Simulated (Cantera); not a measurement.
Cantera with NASA thermochemical tables; ideal gases at 1 bar, condensed phases pure. Values are per mole of reaction as written; species without (g) are pure solids or liquids, kept so even where they would boil at 1 bar.

NiS2 → Ni + 2 S

```tsv
T (K)	ΔH° (kJ)	ΔS° (J/K)	ΔG° (kJ)	log10 K	condensed phases
300	131.4	22.0	124.8	-21.72	NiS2(s), Ni(s), S(s)
373	132.4	24.8	123.1	-17.24	NiS2(s), Ni(s), S(s)
398	136.1	34.5	122.4	-16.07	NiS2(s), Ni(s), S(l)
423	…	…	…	…	NiS2(s), Ni(s), S(l)
448	137.7	38.1	120.6	-14.06	NiS2(s), Ni(s), S(l)
473	138.6	40.1	119.6	-13.21	NiS2(s), Ni(s), S(l)
498	139.5	42.0	118.6	-12.44	NiS2(s), Ni(s), S(l)
523	140.4	43.8	117.5	-11.74	NiS2(s), Ni(s), S(l)
548	…	…	…	…	NiS2(s), Ni(s), S(l)
573	142.2	46.9	115.3	-10.51	NiS2(s), Ni(s), S(l)
598	142.9	48.3	114.1	-9.96	NiS2(s), Ni(s), S(l)
```

**Question.** Some entries are withheld; supply them.

**Answer.** 
- 423, ΔH° (kJ): 136.8
- 423, ΔS° (J/K): 36.2
- 423, ΔG° (kJ): 121.5
- 423, log10 K: -15.01
- 548, ΔH° (kJ): 141.3
- 548, ΔS° (J/K): 45.5
- 548, ΔG° (kJ): 116.4
- 548, log10 K: -11.10
